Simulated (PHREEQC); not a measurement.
Part of a PHREEQC output (ion-association model, wateq4f.dat) (species under 1e-09 mol/kgw left out):

```
Initial solution 1.

-----------------------------Solution composition------------------------------

	Elements           Molality       Moles

	C(4)              3.182e-03   3.182e-03  Equilibrium with CO2(g)
	Fe(3)             1.000e-01   1.000e-01
	Li                8.000e-02   8.000e-02
	S(6)              2.500e-01   2.500e-01

----------------------------Description of solution----------------------------

                                       pH  =   1.500      Charge balance
                                       pe  =   4.000
                        Activity of water  =   0.994
                 Ionic strength (mol/kgw)  =   2.941e-01
                       Mass of water (kg)  =   1.000e+00
                 Total alkalinity (eq/kg)  =  -3.200e-01
                       Total CO2 (mol/kg)  =   3.182e-03
                       Temperature (°C)  =  25.00
                  Electrical balance (eq)  =   1.701e-11
 Percent error, 100*(Cat-|An|)/(Cat+|An|)  =   0.00
                               Iterations  =  13
                                  Total H  = 1.111329e+02
                                  Total O  = 5.651282e+01

----------------------------Distribution of species----------------------------

                                               Log       Log       Log    mole V
   Species          Molality    Activity  Molality  Activity     Gamma  cm³/mol

   H+              4.034e-02   3.159e-02    -1.394    -1.500    -0.106      0.00
   H2O             5.551e+01   9.940e-01     1.744    -0.003     0.000     18.07
C(4)          3.182e-03
   CO2             3.182e-03   3.405e-03    -2.497    -2.468     0.029     (0)
   HCO3-           6.593e-08   4.765e-08    -7.181    -7.322    -0.141     (0)
Fe(3)         1.000e-01
   FeSO4+          6.349e-02   4.534e-02    -1.197    -1.344    -0.146     (0)
   Fe(SO4)2-       2.061e-02   1.512e-02    -1.686    -1.820    -0.134     (0)
   FeHSO4+2        1.321e-02   3.835e-03    -1.879    -2.416    -0.537     (0)
   Fe+3            2.452e-03   2.712e-04    -2.611    -3.567    -0.956     (0)
   FeOH+2          2.120e-04   5.510e-05    -3.674    -4.259    -0.585     (0)
   Fe2(OH)2+4      1.152e-05   8.171e-08    -4.938    -7.088    -2.149     (0)
   Fe(OH)2+        7.943e-07   5.742e-07    -6.100    -6.241    -0.141     (0)
   Fe3(OH)4+5      2.237e-08   9.802e-12    -7.650   -11.009    -3.358     (0)
Li            8.000e-02
   Li+             7.487e-02   5.503e-02    -1.126    -1.259    -0.134     (0)
   LiSO4-          5.130e-03   3.663e-03    -2.290    -2.436    -0.146     (0)
S(6)          2.500e-01
   HSO4-           6.668e-02   4.683e-02    -1.176    -1.330    -0.154     (0)
   FeSO4+          6.349e-02   4.534e-02    -1.197    -1.344    -0.146     (0)
   SO4-2           6.027e-02   1.525e-02    -1.220    -1.817    -0.597     (0)
   Fe(SO4)2-       2.061e-02   1.512e-02    -1.686    -1.820    -0.134     (0)
   FeHSO4+2        1.321e-02   3.835e-03    -1.879    -2.416    -0.537     (0)
   LiSO4-          5.130e-03   3.663e-03    -2.290    -2.436    -0.146     (0)

------------------------------Saturation indices-------------------------------

  Phase               SI** log IAP   log K(298 K,   1 atm)

  CO2(g)           -1.00     -2.47   -1.47  CO2
  Fe(OH)3(a)       -3.96      0.93    4.89  Fe(OH)3
  Goethite          1.93      0.93   -1.00  FeOOH
  H2(g)           -11.00    -14.15   -3.15  H2
  H2O(g)           -1.51     -0.00    1.51  H2O
  Hematite          5.87      1.86   -4.01  Fe2O3
  JarositeH        -1.46     -6.85   -5.39  (H3O)Fe3(SO4)2(OH)6
  Maghemite        -4.52      1.86    6.39  Fe2O3
  O2(g)           -61.19    -64.08   -2.89  O2

**For a gas, SI = log10(fugacity). Fugacity = pressure * phi / 1 atm.
  For ideal gases, phi = 1.
```

What share of the Fe does its main species hold, and what mean charge does dissolved Fe carry?

FeSO4+ holds 63 % of the Fe; over all its species the charge per Fe is 0.77.

This is a speciation only: nothing precipitates in the calculation. The solution is supersaturated, for example in Hematite (slow to form), Goethite (slow to form), so a real one may precipitate; this is no full list. Complexes and solids missing from the database can't appear. Rows of some solids may be left out of the saturation table. The pe isn't typed and stays at its default of 4, so the indices of metals, sulfur and redox gases mean little.
